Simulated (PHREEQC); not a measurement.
Dissolve 0.0012 mol/kgw HF, 0.21 mol/kgw (CH3)4NF, 0.014 mol/kgw H2SiF6 and 0.048 mol/kgw H3PO4 at 20 °C. Closed to the air; pH follows from the charge balance.

All values are PHREEQC results (ion-association model, phreeqc.dat), not measurements.

Each row changes one thing in this solution. This is a speciation only: nothing precipitates in the calculation.

```csv
case,pH,ionic strength (mol/kgw),F- (mol/kgw),HF (mol/kgw),H2PO4- (mol/kgw),HF2- (mol/kgw),SI of Quartz (SiO2)
as made,3.30,0.225,0.115,0.0524,0.0457,0.0219,-8.96
diluted 2-fold with water,3.32,(withheld),0.0619,0.0300,0.0228,0.00682,-7.67
temperature from 20 to 40 °C,3.46,0.225,(withheld),0.0510,0.0460,0.0238,-7.77
diluted 100-fold with water,3.51,0.00249,0.00184,0.000739,0.000461,5.00e-6,-0.05
diluted 5-fold with water,(withheld),(withheld),(withheld),0.0132,0.00913,0.00128,-5.82
```

Q: What belongs in the gaps?

A: 
- diluted 2-fold with water, ionic strength (mol/kgw): 0.113
- temperature from 20 to 40 °C, F- (mol/kgw): 0.113
- diluted 5-fold with water, pH: 3.35
- diluted 5-fold with water, ionic strength (mol/kgw): 0.0453
- diluted 5-fold with water, F- (mol/kgw): 0.0265

Complexes and solids missing from the database can't appear. (CH3)4N+ isn't in the database: it is added as a free cation with an ion size of 4 Å. Constants without temperature data keep their 25 °C values here. SiF6-2 is the database's only silicon fluoride.
